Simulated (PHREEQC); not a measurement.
KOH is added in steps, without added water, to 1 kg of water holding 0.016 mol/kgw HF, 0.0059 mol/kgw NaF and 3.1e-05 mol/kgw H2SiF6, at 20 °C. Oxygen alone is held at its pressure in air (log pO2 = -0.68). CO2 from the air is kept out. Only these solids could form: SiO2(a).

Base run: PHREEQC, ion-association model, wateq4f.dat. Each further column changes one thing. The table gives pH.

```csv
KOH added (mol),base,0.0033 mol/kgw Ni(NO3)2 added,temperature from 20 to 75 °C,HF from 0.016 to 0.0016 mol/kgw,no solid may form
0,2.83,2.81,3.18,3.73,2.83
0.0028,3.02,2.99,3.40,11.12,3.02
0.0056,3.21,3.18,3.61,11.70,3.21
0.0098,3.54,3.51,3.97,12.02,3.54
0.0126,3.86,3.83,4.29,12.14,3.86
0.0154,4.63,4.60,5.01,12.24,4.63
0.0182,11.40,6.71,9.93,12.32,11.40
0.0224,11.89,7.25,10.42,12.41,11.89
0.0252,12.05,11.47,10.58,12.46,12.05
0.028,12.16,11.81,10.70,12.51,12.16
```

SiF6-2 is the database's only silicon fluoride. The database's Ni(OH)2 is the aged solid; a fresh precipitate is more soluble. Constants without temperature data keep their 25 °C values here. Solids allowed in the column '0.0033 mol/kgw Ni(NO3)2 added': Ni(OH)2, SiO2(a).
